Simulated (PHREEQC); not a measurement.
Part of a PHREEQC output (ion-association model, wateq4f.dat) (species under 1e-09 mol/kgw left out):

```
Initial solution 1.

-----------------------------Solution composition------------------------------

	Elements           Molality       Moles

	Ca                7.100e-05   7.100e-05
	Cl                2.942e-03   2.942e-03
	Mn(2)             1.700e-02   1.700e-02
	S(6)              1.700e-02   1.700e-02

----------------------------Description of solution----------------------------

                                       pH  =   2.789      Charge balance
                                       pe  =   4.000
                        Activity of water  =   0.999
                 Ionic strength (mol/kgw)  =   4.947e-02
                       Mass of water (kg)  =   1.000e+00
                 Total alkalinity (eq/kg)  =  -2.800e-03
                       Temperature (°C)  =  20.00
                  Electrical balance (eq)  =   3.313e-12
 Percent error, 100*(Cat-|An|)/(Cat+|An|)  =   0.00
                               Iterations  =   7
                                  Total H  = 1.110152e+02
                                  Total O  = 5.557422e+01

----------------------------Distribution of species----------------------------

                                               Log       Log       Log    mole V
   Species          Molality    Activity  Molality  Activity     Gamma  cm³/mol

   H+              1.900e-03   1.625e-03    -2.721    -2.789    -0.068      0.00
   H2O             5.551e+01   9.994e-01     1.744    -0.000     0.000     18.05
Ca            7.100e-05
   Ca+2            4.820e-05   2.298e-05    -4.317    -4.639    -0.322     (0)
   CaSO4           2.255e-05   2.281e-05    -4.647    -4.642     0.005     (0)
   CaHSO4+         2.486e-07   2.046e-07    -6.605    -6.689    -0.085     (0)
Cl            2.942e-03
   Cl-             2.874e-03   2.342e-03    -2.541    -2.630    -0.089     (0)
   MnCl+           6.763e-05   5.594e-05    -4.170    -4.252    -0.082     (0)
   MnCl2           5.654e-08   5.719e-08    -7.248    -7.243     0.005     (0)
Mn(2)         1.700e-02
   Mn+2            1.205e-02   5.862e-03    -1.919    -2.232    -0.313     (0)
   MnSO4           4.879e-03   4.935e-03    -2.312    -2.307     0.005     (0)
   MnCl+           6.763e-05   5.594e-05    -4.170    -4.252    -0.082     (0)
   MnCl2           5.654e-08   5.719e-08    -7.248    -7.243     0.005     (0)
S(6)          1.700e-02
   SO4-2           1.120e-02   5.217e-03    -1.951    -2.283    -0.332     (0)
   MnSO4           4.879e-03   4.935e-03    -2.312    -2.307     0.005     (0)
   HSO4-           9.000e-04   7.405e-04    -3.046    -3.130    -0.085     (0)
   CaSO4           2.255e-05   2.281e-05    -4.647    -4.642     0.005     (0)
   CaHSO4+         2.486e-07   2.046e-07    -6.605    -6.689    -0.085     (0)

------------------------------Saturation indices-------------------------------

  Phase               SI** log IAP   log K(293 K,   1 atm)

  Birnessite      -26.68     16.92   43.60  MnO2
  Gypsum           -2.34     -6.92   -4.58  CaSO4:2H2O
  H2(g)           -13.58    -16.71   -3.13  H2
  H2O(g)           -1.64     -0.00    1.64  H2O
  Hausmannite     -38.67     23.62   62.29  Mn3O4
  Manganite       -15.20     10.14   25.34  MnOOH
  MnCl2:4H2O       -9.99     -7.49    2.49  MnCl2:4H2O
  MnSO4            -7.38     -4.51    2.86  MnSO4
  Nsutite         -25.64     16.92   42.56  MnO2
  O2(g)           -57.75    -60.61   -2.85  O2
  Portlandite     -22.25      0.94   23.19  Ca(OH)2
  Pyrochroite     -11.85      3.35   15.20  Mn(OH)2
  Pyrolusite      -25.27     16.92   42.19  MnO2

**For a gas, SI = log10(fugacity). Fugacity = pressure * phi / 1 atm.
  For ideal gases, phi = 1.
```

What share of the Ca does its main species hold, and what mean charge does dissolved Ca carry?

Ca+2 holds 68 % of the Ca; over all its species the charge per Ca is 1.36.

No solid was allowed to form. Rows of some solids may be left out of the saturation table. The pe isn't typed and stays at its default of 4, so the indices of metals, sulfur and redox gases mean little.
